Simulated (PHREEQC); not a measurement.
PHREEQC input (ion-association model, phreeqc.dat):

```
SOLUTION 1
  temp 28
  units mol/kgw
  pH 7 charge
  F 0.021
  S(6) 0.0027
END
```

Output (species under 1e-08 mol/kgw left out):

```
Initial solution 1.

-----------------------------Solution composition------------------------------

	Elements           Molality       Moles

	F                 2.100e-02   2.100e-02
	S(6)              2.700e-03   2.700e-03

----------------------------Description of solution----------------------------

                                       pH  =   2.207      Charge balance
                                       pe  =   4.000
    Specific Conductance (µS/cm,  28°C)  = 2798
                        Density (g/cm³)  =   0.99662
                               Volume (L)  =   1.00408
                        Activity of water  =   0.999
                 Ionic strength (mol/kgw)  =   8.581e-03
                       Mass of water (kg)  =   1.000e+00
                 Total alkalinity (eq/kg)  =  -2.640e-02
                       Temperature (°C)  =  28.00
                  Electrical balance (eq)  =  -1.907e-11
 Percent error, 100*(Cat-|An|)/(Cat+|An|)  =  -0.00
                               Iterations  =   7
                                  Total H  = 1.110388e+02
                                  Total O  = 5.551702e+01

----------------------------Distribution of species----------------------------

                                               Log       Log       Log    mole V
   Species          Molality    Activity  Molality  Activity     Gamma  cm³/mol

   H+              6.763e-03   6.207e-03    -2.170    -2.207    -0.037      0.00
   H2O             5.551e+01   9.995e-01     1.744    -0.000     0.000     18.08
F             2.100e-02
   HF              1.860e-02   1.864e-02    -1.730    -1.730     0.001     12.63
   F-              2.093e-03   1.896e-03    -2.679    -2.722    -0.043     -1.23
   HF2-            1.528e-04   1.386e-04    -3.816    -3.858    -0.042     22.24
S(6)          2.700e-03
   SO4-2           1.817e-03   1.242e-03    -2.741    -2.906    -0.165     15.10
   HSO4-           8.827e-04   8.011e-04    -3.054    -3.096    -0.042     40.52

------------------------------Saturation indices-------------------------------

  Phase               SI** log IAP   log K(301 K,   1 atm)

  H2(g)           -12.47    -15.58   -3.11  H2
  H2O(g)           -1.43     -0.00    1.43  H2O
  O2(g)           -57.35    -60.27   -2.91  O2

**For a gas, SI = log10(fugacity). Fugacity = pressure * phi / 1 atm.
  For ideal gases, phi = 1.
```

This is a speciation only: nothing precipitates in the calculation. Complexes and solids missing from the database can't appear. Rows of some solids may be left out of the saturation table. The pe isn't typed and stays at its default of 4, so the indices of metals, sulfur and redox gases mean little.
